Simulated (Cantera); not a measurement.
Cantera run, input and output.

```python
import numpy as np
import cantera as ct

gas = ct.Solution("gri30.yaml")
gas.TPX = 1350, 1400000, {'C2H4': 1, 'O2': 6, 'N2': 29.7}
reactor = ct.IdealGasConstPressureReactor(gas, energy="on", clone=False)
net = ct.ReactorNet([reactor])
net.rtol, net.atol = 1e-08, 1e-16
show = ['C2H4', 'O2', 'H', 'H2O2', 'CH2O', 'C2H6', 'C2H2']
times = np.geomspace(5e-06, 5, 12)

steps = ct.SolutionArray(gas, extra=["t"])
rows = []
print(f"{'t/s':>10s}{'T/K':>9s}{'P/Pa':>11s}" + "".join(f"{s:>11s}" for s in show))
for t in times:
    while net.time < t:
        t_next = net.step()
        steps.append(gas.state, t=t_next)
    rows.append([np.interp(t, steps.t, y) for y in (steps.T, steps.P, *steps(*show).X.T)])
    print(f"{t:10.3e}{rows[-1][0]:9.1f}{rows[-1][1]:11.4g}" + "".join(f"{x:11.3e}" for x in rows[-1][2:]))
rate = np.gradient(steps.T, steps.t)
print("integrator steps:", len(steps.t))
if steps.T.max() > steps.T[0] + 200:
    print(f"time of steepest temperature rise: {steps.t[rate.argmax()]:.4e} s")
gas.TPX = 1350, 1400000, {'C2H4': 1, 'O2': 6, 'N2': 29.7}
gas.equilibrate("HP")
print(f"equilibrium (HP): T = {gas.T:.1f} K  " + "  ".join(f"{s} {gas[s].X[0]:.3e}" for s in show))
```

Result:

```
       t/s      T/K       P/Pa       C2H4         O2          H       H2O2       CH2O       C2H6       C2H2
 5.000e-06   1350.0    1.4e+06  2.725e-02  1.635e-01  5.557e-11  9.389e-15  9.463e-10  2.129e-15  1.553e-07
 1.756e-05   1350.0    1.4e+06  2.725e-02  1.635e-01  7.062e-10  7.167e-12  2.315e-08  1.564e-12  5.474e-07
 6.164e-05   2177.5    1.4e+06  8.235e-22  8.449e-02  5.265e-04  5.676e-07  4.398e-11  8.536e-27  1.223e-17
 2.164e-04   2289.3    1.4e+06  1.942e-26  8.124e-02  2.440e-05  2.445e-07  3.051e-13  4.035e-31  1.208e-20
 7.600e-04   2288.9    1.4e+06  1.232e-29  8.115e-02  2.433e-05  2.442e-07  3.030e-13 -7.123e-36  7.663e-24
 2.668e-03   2287.5    1.4e+06  2.740e-31  8.084e-02  2.409e-05  2.429e-07  2.994e-13 -1.406e-37  1.368e-25
 9.369e-03   2283.4    1.4e+06  2.453e-31  7.991e-02  2.338e-05  2.391e-07  2.884e-13  4.381e-38  1.219e-25
 3.290e-02   2275.0    1.4e+06  1.931e-31  7.800e-02  2.196e-05  2.314e-07  2.669e-13  3.494e-38  9.475e-26
 1.155e-01   2269.9    1.4e+06  1.668e-31  7.683e-02  2.113e-05  2.267e-07  2.546e-13  3.016e-38  8.126e-26
 4.056e-01   2269.7    1.4e+06  1.660e-31  7.679e-02  2.110e-05  2.265e-07  2.541e-13  3.001e-38  8.081e-26
 1.424e+00   2269.7    1.4e+06  1.660e-31  7.679e-02  2.110e-05  2.265e-07  2.541e-13  3.001e-38  8.081e-26
 5.000e+00   2269.7    1.4e+06  1.660e-31  7.679e-02  2.110e-05  2.265e-07  2.541e-13  3.001e-38  8.081e-26
integrator steps: 1716
time of steepest temperature rise: 5.3566e-05 s
equilibrium (HP): T = 2269.7 K  C2H4 2.165e-31  O2 7.679e-02  H 2.110e-05  H2O2 2.265e-07  CH2O 2.541e-13  C2H6 5.096e-38  C2H2 9.624e-26
```

Computed with Cantera and GRI-Mech 3.0 (53 species, 325 reactions). GRI-Mech 3.0 was tuned for natural gas; its chemistry of ethylene as a main component is partial and can be far from experiment. The pressure lies above the range GRI-Mech 3.0 was tuned for (to about 10 atm).
